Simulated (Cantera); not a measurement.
Mixture: C2H4 : O2 : N2 = 1 : 2 : 9.2 (molar parts), at 3750 Torr, adiabatic and at constant pressure. Ignition delay is the time to a rise of 400 K.

Model: GRI-Mech 3.0 (53 species, 325 reactions), integrated in Cantera. GRI-Mech 3.0 was tuned for natural gas; its chemistry of ethylene as a main component is partial and can be far from experiment.

Task: Predict: delay at 1075 K; delay at 1125 K; delay at 1175 K; delay at 1225 K; delay at 1275 K; delay at 1325 K; apparent activation energy between 1225 and 1325 K.

Result: 
```json
{
 "delay at 1075 K": "26.5 ms",
 "delay at 1125 K": "6.98 ms",
 "delay at 1175 K": "1.69 ms",
 "delay at 1225 K": "0.453 ms",
 "delay at 1275 K": "0.141 ms",
 "delay at 1325 K": "51.2 µs",
 "apparent activation energy between 1225 and 1325 K": "290 kJ/mol"
}
```
